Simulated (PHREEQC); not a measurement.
K2CO3 is added in steps, without added water, to 1 kg of water holding 3.6 mmol/kgw MnSO4, 0.67 mmol/kgw H3AsO4, 0.045 mmol/kgw HCl and 5.9 mmol/kgw Na2SO4, at 79 °C. No oxygen is let in. The system is closed to CO2. The run lets Rhodochrosite, Pyrochroite, Mn3(AsO4)2:8H2O, Halite, Mirabilite, Nahcolite, Natron precipitate or redissolve, and no other solid.

Base run: PHREEQC, ion-association model, wateq4f.dat. Each further column changes one thing. The table gives pH.

```tsv
K2CO3 added (mol)	base	temperature from 79 to 45 °C	diluted 10-fold with water	diluted 5-fold with water	no solid may form
0	3.62	3.45	4.28	4.05	3.62
0.0009833	5.86	5.89	9.19	7.82	6.94
0.001967	5.95	5.98	9.58	9.40	7.97
0.00295	6.10	___	___	9.63	8.43
0.003933	6.42	___	9.84	9.76	___
0.004917	7.79	___	9.91	9.84	___
0.0059	9.09	9.54	9.96	9.90	9.24
```

Q: Some entries are withheld; supply them.

A: 
- 0.00295, temperature from 79 to 45 °C: 6.12
- 0.00295, diluted 10-fold with water: 9.74
- 0.003933, temperature from 79 to 45 °C: 6.45
- 0.003933, no solid may form: 8.75
- 0.004917, temperature from 79 to 45 °C: 7.92
- 0.004917, no solid may form: 9.02

Away from 25 °C the constants follow the database's enthalpies or fits; those with neither stay at their 25 °C values. The database has no arsenate complexes of Mn. In at least one series the solution becomes supersaturated in solids that the run did not let form, among them Rhodochrosite, Mn3(AsO4)2:8H2O.
